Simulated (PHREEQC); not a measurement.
0.21 g of hydrous ferric oxide (600 m²/g; 0.2 weak and 0.005 strong sites per Fe, Dzombak-Morel constants, diffuse double layer) in 1 kg of water with 0.005 mol/kgw of an inert sodium salt and 6.1e-06 mol/kgw CdCl2, at 25 °C; the pH is set by adding NaOH or the inert anion's acid. Oxygen is held at 0.21 atm. CO2 from the air is kept out. Precipitation was switched off in this run.

Base run: PHREEQC, ion-association model, wateq4f.dat. Each further column changes one thing. The table gives surface potential ψ (mV).

```json
[
 {"pH": "3", "base": "215", "background salt from 0.005 to 0.0005 mol/kgw": "___", "oxide from 0.21 to 1.1 g/kgw": "212"},
 {"pH": "3.5", "base": "207", "background salt from 0.005 to 0.0005 mol/kgw": "230", "oxide from 0.21 to 1.1 g/kgw": "205"},
 {"pH": "4", "base": "193", "background salt from 0.005 to 0.0005 mol/kgw": "215", "oxide from 0.21 to 1.1 g/kgw": "___"},
 {"pH": "4.5", "base": "177", "background salt from 0.005 to 0.0005 mol/kgw": "195", "oxide from 0.21 to 1.1 g/kgw": "176"},
 {"pH": "5", "base": "158", "background salt from 0.005 to 0.0005 mol/kgw": "___", "oxide from 0.21 to 1.1 g/kgw": "158"},
 {"pH": "5.5", "base": "137", "background salt from 0.005 to 0.0005 mol/kgw": "___", "oxide from 0.21 to 1.1 g/kgw": "137"},
 {"pH": "6", "base": "114", "background salt from 0.005 to 0.0005 mol/kgw": "___", "oxide from 0.21 to 1.1 g/kgw": "114"},
 {"pH": "6.5", "base": "89", "background salt from 0.005 to 0.0005 mol/kgw": "94", "oxide from 0.21 to 1.1 g/kgw": "89"},
 {"pH": "7", "base": "63", "background salt from 0.005 to 0.0005 mol/kgw": "66", "oxide from 0.21 to 1.1 g/kgw": "___"},
 {"pH": "7.5", "base": "36", "background salt from 0.005 to 0.0005 mol/kgw": "37", "oxide from 0.21 to 1.1 g/kgw": "35"},
 {"pH": "8", "base": "8", "background salt from 0.005 to 0.0005 mol/kgw": "8", "oxide from 0.21 to 1.1 g/kgw": "6"},
 {"pH": "8.5", "base": "-21", "background salt from 0.005 to 0.0005 mol/kgw": "-21", "oxide from 0.21 to 1.1 g/kgw": "-22"},
 {"pH": "9", "base": "-48", "background salt from 0.005 to 0.0005 mol/kgw": "-50", "oxide from 0.21 to 1.1 g/kgw": "-50"}
]
```

Task: Some entries are withheld; supply them.

Result: 
- 3, background salt from 0.005 to 0.0005 mol/kgw: 237
- 4, oxide from 0.21 to 1.1 g/kgw: 192
- 5, background salt from 0.005 to 0.0005 mol/kgw: 172
- 5.5, background salt from 0.005 to 0.0005 mol/kgw: 147
- 6, background salt from 0.005 to 0.0005 mol/kgw: 121
- 7, oxide from 0.21 to 1.1 g/kgw: 62

The oxide is taken as insoluble; below pH 4 it would dissolve.
